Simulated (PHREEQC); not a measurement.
Synthetic water in mmol/kgw, 20 °C, pH 3.03, pe 8.5: Na 5.49; K 0.357; Ca 1.66; Mg 0.439; Cl 0.386; S(6) 5.76; Sr 0.00108; Cu(2) 0.0207; Zn 0.0564.

Valence states are taken as typed.

The numbers come from PHREEQC with the ion-association model, wateq4f.dat.

Each row changes one thing in this solution. No solid was allowed to form.

```csv
case,ionic strength (mol/kgw),SO4-2 (mol/kgw),Ca+2 (mol/kgw),Mg+2 (mol/kgw),HSO4- (mol/kgw),Zn+2 (mol/kgw),SI of Gypsum (CaSO4:2H2O),SI of Celestite (SrSO4)
as made,0.0167,0.00484,0.00124,0.000320,0.000272,3.95e-5,-1.07,-2.21
Cl from 0.386 to 0.772 mmol/kgw,(withheld),0.00484,0.00124,0.000320,0.000272,3.96e-5,-1.07,-2.21
temperature from 20 to 85 °C at the same typed pH,(withheld),(withheld),0.00117,(withheld),0.00110,3.83e-5,-1.05,-2.03
```

Task: Complete the blanks.

Result: 
- Cl from 0.386 to 0.772 mmol/kgw, ionic strength (mol/kgw): 0.0169
- temperature from 20 to 85 °C at the same typed pH, ionic strength (mol/kgw): 0.0147
- temperature from 20 to 85 °C at the same typed pH, SO4-2 (mol/kgw): 0.00382
- temperature from 20 to 85 °C at the same typed pH, Mg+2 (mol/kgw): 0.000207

Away from 25 °C the constants follow the database's enthalpies or fits; those with neither stay at their 25 °C values.
